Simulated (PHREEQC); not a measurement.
## Acid mine or pickling water

Model water analysis in mg/kgw, 30 °C, pH 3.73, pe 8.3:

```json
[
 {"constituent": "Na", "mg/kgw": "39.6"},
 {"constituent": "K", "mg/kgw": "40.3"},
 {"constituent": "Ca", "mg/kgw": "38.1"},
 {"constituent": "Mg", "mg/kgw": "18.3"},
 {"constituent": "Cl", "mg/kgw": "5.86"},
 {"constituent": "S(6) as SO4", "mg/kgw": "309"},
 {"constituent": "Mn(2)", "mg/kgw": "0.318"},
 {"constituent": "Cu(2)", "mg/kgw": "0.0737"},
 {"constituent": "Ba", "mg/kgw": "2.75"}
]
```

Valence states are taken as typed.

The numbers come from PHREEQC with the ion-association model, wateq4f.dat.

```
Property                        Value
--------------------  ---------------
ionic strength        0.00977 mol/kgw
total alkalinity        -0.245 meq/kg
charge-balance error           -1.2 %
```

| species | molality | activity | log γ |
|---|---|---|---|
| SO4-2 | 0.00276 | 0.00184 | -0.175 |
| Na+ | 0.00171 | 0.00154 | -0.044 |
| K+ | 0.00102 | 0.000915 | -0.046 |
| Ca+2 | 0.000756 | 0.000507 | -0.173 |
| Mg+2 | 0.000566 | 0.000382 | -0.171 |
| H+ | 0.000204 | 0.000186 | -0.039 |
| CaSO4 | 0.000194 | 0.000195 | 0.001 |
| MgSO4 | 0.000187 | 0.000187 | 0.001 |
| Cl- | 0.000165 | 0.000149 | -0.046 |
| HSO4- | 4.12e-5 | 3.72e-5 | -0.044 |

This is a speciation only: nothing precipitates in the calculation. Saturation is exceeded, for instance for Barite; the values hold only as long as no solid forms. Species that the database lacks are ignored.
